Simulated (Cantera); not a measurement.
Source: NASA polynomial tables (part measured, part estimated), evaluated in Cantera. Values are per mole of reaction as written; species without (g) are pure solids or liquids, kept so even where they would boil at 1 bar. NbO: taken at fixed stoichiometry.

2 N(g) + 3 NbO + 3 H₂O(g) → 3 NbO₂ + 2 NH₃(g)

```
T (K)  ΔH° (kJ)  ΔS° (J/K)  ΔG° (kJ)  log10 K  condensed phases
-----  --------  ---------  --------  -------  ----------------
300           …          …         …        …   NbO(s), NbO₂(s)
2425    -1348.3     -397.4    -384.7     8.29   NbO(l), NbO₂(l)
2475    -1346.2     -396.5    -364.8     7.70   NbO(l), NbO₂(l)
2525          …          …         …        …   NbO(l), NbO₂(l)
2575    -1342.2     -394.9    -325.3     6.60   NbO(l), NbO₂(l)
2625    -1340.2     -394.1    -305.5     6.08   NbO(l), NbO₂(l)
2675          …          …         …        …   NbO(l), NbO₂(l)
2725          …          …         …        …   NbO(l), NbO₂(l)
```

Question: Complete the blanks.

Answer: 
- 300, ΔH° (kJ): -1437.7
- 300, ΔS° (J/K): -462.3
- 300, ΔG° (kJ): -1299.0
- 300, log10 K: 226.17
- 2525, ΔH° (kJ): -1344.2
- 2525, ΔS° (J/K): -395.7
- 2525, ΔG° (kJ): -345.0
- 2525, log10 K: 7.14
- 2675, ΔH° (kJ): -1338.1
- 2675, ΔS° (J/K): -393.4
- 2675, ΔG° (kJ): -285.9
- 2675, log10 K: 5.58
- 2725, ΔH° (kJ): -1336.1
- 2725, ΔS° (J/K): -392.6
- 2725, ΔG° (kJ): -266.2
- 2725, log10 K: 5.10
